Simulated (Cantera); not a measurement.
Cantera with NASA thermochemical tables; ideal gases at 1 bar, condensed phases pure. Values are per mole of reaction as written; species without (g) are pure solids or liquids, kept so even where they would boil at 1 bar. FeS: taken at fixed stoichiometry.

Q: Between 300 and 1000 K, where is each reaction favourable under standard conditions?
- Fe + S ⇌ FeS

A: 
- Fe + S ⇌ FeS: ΔG° is -102 kJ at 300 K and -104 kJ at 1000 K; it stays negative (K > 1). ΔH° is -104 kJ and ΔS° 0 J/K at 1000 K.
